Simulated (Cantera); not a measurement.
Source: NASA polynomial tables (part measured, part estimated), evaluated in Cantera. Values are per mole of reaction as written; species without (g) are pure solids or liquids, kept so even where they would boil at 1 bar.

Q: Between 300 and 1873 K, where is each reaction favourable under standard conditions?
- 10 Cr + 3 NO₂(g) + 2 NH₃(g) → 5 Cr₂N + 6 OH(g)

A: 
- 10 Cr + 3 NO₂(g) + 2 NH₃(g) → 5 Cr₂N + 6 OH(g): ΔG° is -428 kJ at 300 K and -689 kJ at 1873 K; it stays negative (K > 1). ΔH° is -344 kJ and ΔS° 184 J/K at 1873 K.
